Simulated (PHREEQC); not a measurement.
Part of a PHREEQC output (ion-association model, phreeqc.dat) (species under 1e-09 mol/kgw left out):

```
Initial solution 1.

-----------------------------Solution composition------------------------------

	Elements           Molality       Moles

	C(4)              1.500e-02   1.500e-02
	K                 1.500e-02   1.500e-02
	N(5)              1.100e-04   1.100e-04
	Si                1.000e-04   1.000e-04

----------------------------Description of solution----------------------------

                                       pH  =   8.094      Charge balance
                                       pe  =   4.000
    Specific Conductance (µS/cm,  25°C)  = 1632
                        Density (g/cm³)  =   0.99804
                               Volume (L)  =   1.00348
                        Activity of water  =   0.999
                 Ionic strength (mol/kgw)  =   1.512e-02
                       Mass of water (kg)  =   1.000e+00
                 Total alkalinity (eq/kg)  =   1.489e-02
                       Total CO2 (mol/kg)  =   1.500e-02
                       Temperature (°C)  =  25.00
                  Electrical balance (eq)  =  -1.068e-16
 Percent error, 100*(Cat-|An|)/(Cat+|An|)  =  -0.00
                               Iterations  =   6
                                  Total H  = 1.110275e+02
                                  Total O  = 5.555171e+01

----------------------------Distribution of species----------------------------

                                               Log       Log       Log    mole V
   Species          Molality    Activity  Molality  Activity     Gamma  cm³/mol

   OH-             1.424e-06   1.255e-06    -5.846    -5.901    -0.055     -4.01
   H+              8.962e-09   8.061e-09    -8.048    -8.094    -0.046      0.00
   H2O             5.551e+01   9.995e-01     1.744    -0.000     0.000     18.07
C(4)          1.500e-02
   HCO3-           1.464e-02   1.301e-02    -1.834    -1.886    -0.051     24.80
   CO2             2.350e-04   2.358e-04    -3.629    -3.627     0.002     34.43
   CO3-2           1.216e-04   7.567e-05    -3.915    -4.121    -0.206     -4.92
   (CO2)2          1.017e-09   1.021e-09    -8.992    -8.991     0.002     68.87
K             1.500e-02
   K+              1.500e-02   1.322e-02    -1.824    -1.879    -0.055      9.09
N(5)          1.100e-04
   NO3-            1.100e-04   9.671e-05    -3.959    -4.015    -0.056     29.58
Si            1.000e-04
   H4SiO4          9.796e-05   9.831e-05    -4.009    -4.007     0.002     52.08
   H3SiO4-         2.036e-06   1.798e-06    -5.691    -5.745    -0.054     28.06

------------------------------Saturation indices-------------------------------

  Phase               SI** log IAP   log K(298 K,   1 atm)

  Chalcedony       -0.46     -4.01   -3.55  SiO2
  CO2(g)           -2.16     -3.63   -1.47  CO2
  H2(g)           -24.24    -27.34   -3.10  H2
  H2O(g)           -1.50     -0.00    1.50  H2O
  O2(g)           -34.81    -37.71   -2.89  O2
  Quartz           -0.03     -4.01   -3.98  SiO2
  SiO2(a)          -1.30     -4.01   -2.71  SiO2

**For a gas, SI = log10(fugacity). Fugacity = pressure * phi / 1 atm.
  For ideal gases, phi = 1.
```

Problem. What share of the C does its main species hold, and what mean charge does dissolved C carry?

Solution. HCO3- holds 98 % of the C; over all its species the charge per C is -0.99.

This is a speciation only: nothing precipitates in the calculation. Species that the database lacks are ignored. Rows of some solids may be left out of the saturation table. The pe isn't typed and stays at its default of 4, so the indices of metals, sulfur and redox gases mean little.
